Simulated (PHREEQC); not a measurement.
## Geothermal or formation water: speciation

A made-up water analysis in mg/kgw, 65 °C, pH 7.08, pe -0.9:

```tsv
constituent	mg/kgw
Na	4640
K	1750
Ca	3040
Mg	238
Cl	13000
S(6) as SO4	2090
Alkalinity as HCO3	3.3
Br	143
N(-3) as NH4	1.56
Si as SiO2	63.2
Sr	672
B	1.08
Fe(2)	102
```

Valence states are taken as typed.

All values are PHREEQC results (ion-association model, wateq4f.dat), not measurements.

Q: Give the saturation index SI = log(IAP/K) of Chalcedony (SiO2), Quartz (SiO2), Gypsum (CaSO4:2H2O), SiO2(a) (SiO2), before anything precipitates. Which could form?

A: Chalcedony +0.22; Quartz +0.54; Gypsum +0.10; SiO2(a) -0.50. Supersaturated: Chalcedony, Quartz, Gypsum. (pH 7.08.)

At this temperature some constants are extrapolated from 25 °C, and those without enthalpy data are left unchanged.
